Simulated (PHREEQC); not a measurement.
PHREEQC input (ion-association model, phreeqc.dat):

```
SOLUTION 1
  temp 25
  units mol/kgw
  pH 7 charge
  S(-2) 0.0017
  Na 0.0034
  Cl 1.89e-06
  Zn 7.6e-07
END
```

Output (species under 1e-12 mol/kgw left out):

```
Initial solution 1.

-----------------------------Solution composition------------------------------

	Elements           Molality       Moles

	Cl                1.890e-06   1.890e-06
	Na                3.400e-03   3.400e-03
	S(-2)             1.700e-03   1.700e-03
	Zn                7.600e-07   7.600e-07

----------------------------Description of solution----------------------------

                                       pH  =  11.188      Charge balance
                                       pe  =   4.000
    Specific Conductance (µS/cm,  25°C)  = 584
                        Density (g/cm³)  =   0.99718
                               Volume (L)  =   1.00299
                        Activity of water  =   1.000
                 Ionic strength (mol/kgw)  =   3.437e-03
                       Mass of water (kg)  =   1.000e+00
                 Total alkalinity (eq/kg)  =   3.400e-03
                       Temperature (°C)  =  25.00
                  Electrical balance (eq)  =  -4.464e-18
 Percent error, 100*(Cat-|An|)/(Cat+|An|)  =  -0.00
                               Iterations  =  10
                                  Total H  = 1.110158e+02
                                  Total O  = 5.550788e+01

----------------------------Distribution of species----------------------------

                                               Log       Log       Log    mole V
   Species          Molality    Activity  Molality  Activity     Gamma  cm³/mol

   OH-             1.662e-03   1.559e-03    -2.779    -2.807    -0.028     -4.08
   H+              6.886e-12   6.493e-12   -11.162   -11.188    -0.025      0.00
   H2O             5.551e+01   9.999e-01     1.744    -0.000     0.000     18.07
Cl            1.890e-06
   Cl-             1.890e-06   1.772e-06    -5.724    -5.751    -0.028     18.10
Na            3.400e-03
   Na+             3.400e-03   3.192e-03    -2.469    -2.496    -0.027     -1.44
S(-2)         1.700e-03
   HS-             1.661e-03   1.557e-03    -2.780    -2.808    -0.028     20.63
   S-2             3.724e-05   2.897e-05    -4.429    -4.538    -0.109     (0)
   Zn(HS)2         7.420e-07   7.426e-07    -6.130    -6.129     0.000     (0)
   H2S             8.835e-08   8.842e-08    -7.054    -7.053     0.000     37.16
   Zn(HS)3-        1.782e-08   1.672e-08    -7.749    -7.777    -0.028     (0)
Zn            7.600e-07
   Zn(HS)2         7.420e-07   7.426e-07    -6.130    -6.129     0.000     (0)
   Zn(HS)3-        1.782e-08   1.672e-08    -7.749    -7.777    -0.028     (0)
   Zn(OH)2         1.049e-10   1.049e-10    -9.979    -9.979     0.000     (0)
   Zn(OH)3-        5.447e-11   5.110e-11   -10.264   -10.292    -0.028     (0)
   Zn(OH)4-2       1.610e-12   1.247e-12   -11.793   -11.904    -0.111     (0)

------------------------------Saturation indices-------------------------------

  Phase               SI** log IAP   log K(298 K,   1 atm)

  H2(g)           -30.42    -33.53   -3.10  H2
  H2O(g)           -1.50     -0.00    1.50  H2O
  H2S(g)           -6.00    -14.00   -7.99  H2S
  Halite           -9.82     -8.25    1.57  NaCl
  O2(g)           -22.44    -25.33   -2.89  O2
  Sphalerite        4.54     -7.07  -11.62  ZnS
  Sulfur           18.44     23.32    4.88  S
  Zn(OH)2(e)       -4.58      6.92   11.50  Zn(OH)2

**For a gas, SI = log10(fugacity). Fugacity = pressure * phi / 1 atm.
  For ideal gases, phi = 1.
```

Precipitation was switched off in this run. Examples of supersaturated solids here: Sphalerite (slow to form). Others may be too. Rows of some solids may be left out of the saturation table. The pe isn't typed and stays at its default of 4, so the indices of metals, sulfur and redox gases mean little.
